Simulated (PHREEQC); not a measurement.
Nickel, zinc or cadmium bath: an equilibrium model

Dissolve 0.0022 mol CdSO4, 0.098 mol NaCl and 0.0047 mol KHSO4 per kg of water at 20 °C. Closed to the air; pH follows from the charge balance.

Computed with PHREEQC (ion-association model, phreeqc.dat).

### Question
Give the saturation index SI = log(IAP/K) of Sylvite (KCl), Halite (NaCl), before anything precipitates. Which could form?

### Answer
Sylvite -4.47; Halite -3.82. All of them are undersaturated. (pH 2.48.)
